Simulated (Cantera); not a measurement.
A Cantera script and what it prints.

```python
import numpy as np
import cantera as ct

gas_names = """
    O2 CL2
""".split()
cond_names = """
    Li(L) LiCL(L) Li2O(s)
""".split()


# ... load() reads the species with a 1 bar reference pressure and builds the phases ...
species = {s.name: s for s in load("nasa_gas.yaml", gas_names) + load("nasa_condensed.yaml", cond_names)}
T = 1550
g = {n: (s.thermo.h(T) - T * s.thermo.s(T)) / (ct.gas_constant * T * np.log(10)) for n, s in species.items()}
valid = cond_names  # the entries whose range holds T


def stable(la, lb):
    # potentials (over RT ln 10) of the two non-metals from log10 p(O2) and log10 p(CL2) in bar
    mu = {}
    mu["O"] = (g["O2"] + la) / 2
    mu["Cl"] = (g["CL2"] + lb) / 2
    cost = {}
    for n in valid:
        c = species[n].composition
        cost[n] = (g[n] - sum(c.get(e, 0) * m for e, m in mu.items())) / c["Li"]
    return min(cost, key=cost.get)


results = []
for lb in [0, -0.8, -1.6, -2.5, -3.3, -4.1, -4.9, -5.7, -6.5, -7.4, -8.2, -9]:
    row = [stable(la, lb) for la in [-11, -10.2, -9.4, -8.6, -7.9, -7.1, -6.3, -5.5, -4.7, -3.9, -3.1, -2.4, -1.6, -0.8, 0]]
    results.append(row)
    print(f"{lb:6.1f}  " + " ".join(f"{valid.index(n):x}" for n in row))
print("key: " + ", ".join(f"{i:x} {n}" for i, n in enumerate(valid)))
```

Output:

```
   0.0  1 1 1 1 1 1 1 1 1 1 1 1 1 1 1
  -0.8  1 1 1 1 1 1 1 1 1 1 1 1 1 1 1
  -1.6  1 1 1 1 1 1 1 1 1 1 1 1 1 1 1
  -2.5  1 1 1 1 1 1 1 1 1 1 1 1 1 1 1
  -3.3  1 1 1 1 1 1 1 1 1 1 1 1 1 1 1
  -4.1  1 1 1 1 1 1 1 1 1 1 1 1 1 1 1
  -4.9  1 1 1 1 1 1 1 1 1 1 1 1 1 1 1
  -5.7  1 1 1 1 1 1 1 1 1 1 1 1 1 1 1
  -6.5  1 1 1 1 1 1 1 1 1 1 1 1 1 1 1
  -7.4  1 1 1 1 1 1 1 1 1 1 1 1 1 1 2
  -8.2  1 1 1 1 1 1 1 1 1 1 1 1 2 2 2
  -9.0  1 1 1 1 1 1 1 1 1 1 2 2 2 2 2
key: 0 Li(L), 1 LiCL(L), 2 Li2O(s)
```

Standard-state values (1 bar) from the NASA 1993 polynomials, evaluated with Cantera. Not in the tables: the peroxide.
